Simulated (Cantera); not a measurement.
# Gas-phase reforming

A perfectly stirred reactor is fed with CH4 : CO2 : N2 = 1 : 0.34 : 0.0016 (molar parts), at 4.93 atm; it is held at 1950 K, and followed from long to short residence time.

Detailed kinetics in Cantera: GRI-Mech 3.0 (53 species, 325 reactions). GRI-Mech 3.0 stops at C3 and has no aromatics, soot or wall deposition, so with more carbon than oxygen in the feed, carbon stays in small species such as C2H2 where larger ones or solid carbon would form.

```
τ (s)    x CH4     x CO2     x OH     x H2O    x C2H
------  ------  --------  -------  --------  -------
29      0.0165   9.60e-6  4.87e-9   8.10e-5  1.19e-6
10      0.0166   2.67e-5  1.34e-8  0.000223  1.19e-6
3.6     0.0168   7.28e-5  3.65e-8  0.000606  1.19e-6
1.3     0.0173  0.000198  9.90e-8   0.00164  1.20e-6
0.44    0.0186  0.000565  2.81e-7   0.00465  1.21e-6
0.16    0.0218   0.00143  7.04e-7    0.0116  1.26e-6
0.054   0.0289   0.00355  1.68e-6    0.0274  1.36e-6
0.019   0.0415   0.00765  3.27e-6    0.0521  1.52e-6
0.0067  0.0631    0.0157  5.17e-6    0.0801  1.71e-6
0.0023   0.101    0.0339  6.48e-6    0.0972  1.80e-6
```
x: mole fraction; the columns are a selection and need not sum to one.
